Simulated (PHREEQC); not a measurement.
PHREEQC input (ion-association model, wateq4f.dat):

```
SOLUTION 1
  temp 20
  units mol/kgw
  pH 7 charge
  S(6) 0.328
  Zn 0.19
  Na 0.22
  Fe(2) 0.028
END
```

Output (species under 1e-08 mol/kgw left out):

```
Initial solution 1.

-----------------------------Solution composition------------------------------

	Elements           Molality       Moles

	Fe(2)             2.800e-02   2.800e-02
	Na                2.200e-01   2.200e-01
	S(6)              3.280e-01   3.280e-01
	Zn                1.900e-01   1.900e-01

----------------------------Description of solution----------------------------

                                       pH  =   5.706      Charge balance
                                       pe  =   4.000
                        Activity of water  =   0.991
                 Ionic strength (mol/kgw)  =   6.181e-01
                       Mass of water (kg)  =   1.000e+00
                 Total alkalinity (eq/kg)  =  -2.290e-17
                       Temperature (°C)  =  20.00
                  Electrical balance (eq)  =   8.371e-13
 Percent error, 100*(Cat-|An|)/(Cat+|An|)  =   0.00
                               Iterations  =   9
                                  Total H  = 1.110125e+02
                                  Total O  = 5.681823e+01

----------------------------Distribution of species----------------------------

                                               Log       Log       Log    mole V
   Species          Molality    Activity  Molality  Activity     Gamma  cm³/mol

   H+              2.590e-06   1.966e-06    -5.587    -5.706    -0.120      0.00
   H2O             5.551e+01   9.905e-01     1.744    -0.004     0.000     18.05
Fe(2)         2.800e-02
   Fe+2            1.593e-02   3.780e-03    -1.798    -2.423    -0.625     (0)
   FeSO4           1.207e-02   1.392e-02    -1.918    -1.857     0.062     (0)
   FeOH+           6.145e-07   4.119e-07    -6.211    -6.385    -0.174     (0)
   FeHSO4+         2.386e-07   1.773e-07    -6.622    -6.751    -0.129     (0)
Na            2.200e-01
   Na+             1.974e-01   1.399e-01    -0.705    -0.854    -0.149     (0)
   NaSO4-          2.262e-02   1.543e-02    -1.645    -1.812    -0.166     (0)
S(6)          3.280e-01
   SO4-2           1.192e-01   2.272e-02    -0.924    -1.644    -0.720     (0)
   ZnSO4           7.105e-02   8.192e-02    -1.148    -1.087     0.062     (0)
   Zn(SO4)2-2      5.153e-02   1.573e-02    -1.288    -1.803    -0.515     (0)
   NaSO4-          2.262e-02   1.543e-02    -1.645    -1.812    -0.166     (0)
   FeSO4           1.207e-02   1.392e-02    -1.918    -1.857     0.062     (0)
   HSO4-           5.963e-06   3.902e-06    -5.225    -5.409    -0.184     (0)
   FeHSO4+         2.386e-07   1.773e-07    -6.622    -6.751    -0.129     (0)
Zn            1.900e-01
   ZnSO4           7.105e-02   8.192e-02    -1.148    -1.087     0.062     (0)
   Zn+2            6.741e-02   1.599e-02    -1.171    -1.796    -0.625     (0)
   Zn(SO4)2-2      5.153e-02   1.573e-02    -1.288    -1.803    -0.515     (0)
   ZnOH+           8.083e-06   6.008e-06    -5.092    -5.221    -0.129     (0)
   Zn(OH)2         4.434e-08   5.112e-08    -7.353    -7.291     0.062     (0)

------------------------------Saturation indices-------------------------------

  Phase               SI** log IAP   log K(293 K,   1 atm)

  Bianchite        -1.70     -3.46   -1.76  ZnSO4:6H2O
  Goslarite        -1.47     -3.47   -2.00  ZnSO4:7H2O
  H2(g)           -19.41    -22.54   -3.13  H2
  H2O(g)           -1.65     -0.00    1.64  H2O
  Melanterite      -1.82     -4.10   -2.27  FeSO4:7H2O
  Mirabilite       -2.04     -3.39   -1.35  Na2SO4:10H2O
  O2(g)           -46.09    -48.95   -2.85  O2
  Thenardite       -3.18     -3.35   -0.17  Na2SO4
  Zincite(c)       -1.80      9.61   11.41  ZnO
  Zincosite        -6.69     -3.44    3.25  ZnSO4
  Zn(OH)2-a        -2.84      9.61   12.45  Zn(OH)2
  Zn(OH)2-b        -2.14      9.61   11.75  Zn(OH)2
  Zn(OH)2-c        -2.59      9.61   12.20  Zn(OH)2
  Zn(OH)2-e        -1.89      9.61   11.50  Zn(OH)2
  Zn(OH)2-g        -2.10      9.61   11.71  Zn(OH)2
  Zn2(OH)2SO4      -1.33      6.17    7.50  Zn2(OH)2SO4
  Zn3O(SO4)2      -17.06      2.73   19.80  ZnO:2ZnSO4
  Zn4(OH)6SO4      -3.01     25.39   28.40  Zn4(OH)6SO4
  ZnMetal         -36.01     -9.80   26.22  Zn
  ZnO(a)           -1.70      9.61   11.31  ZnO
  ZnSO4:H2O        -3.01     -3.44   -0.44  ZnSO4:H2O

**For a gas, SI = log10(fugacity). Fugacity = pressure * phi / 1 atm.
  For ideal gases, phi = 1.
```

Precipitation was switched off in this run. Complexes and solids missing from the database can't appear. Rows of some solids may be left out of the saturation table. The pe isn't typed and stays at its default of 4, so the indices of metals, sulfur and redox gases mean little.
